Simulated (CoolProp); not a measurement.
A single-stage vapour-compression cycle with the fluid: evaporating at 205.15 K (dew point), condensing at 272.15 K (bubble point), superheat 5 K, subcooling 2 K, compressor efficiency 0.65, no pressure losses. The same conditions are run with several fluids, on thermodynamics alone (safety and materials aside).

Computed with CoolProp (reference Helmholtz-energy equation of state of each fluid (R22: Kamei 1995; propane: Lemmon 2009; R1234yf: Lemmon 2022; C2F6 (R116): Lemmon 2006)).

Q: Rank R22, propane, R1234yf, C2F6 (R116) by cooling COP, highest first.

A: propane (1.53), R22 (1.52), R1234yf (1.47), C2F6 (R116) (0.997)

| fluid | pressure ratio | discharge temperature (K) | refrigerating effect (kJ/kg) | volumetric capacity (kJ/m³) |
|---|---|---|---|---|
| R22 | 20.7 | 396.8 | 181 | 210 |
| propane | 16.8 | 343.7 | 309 | 217 |
| R1234yf | 24.0 | 318.4 | 125 | 105 |
| C2F6 (R116) | 10.6 | 292.3 | 44.1 | 626 |
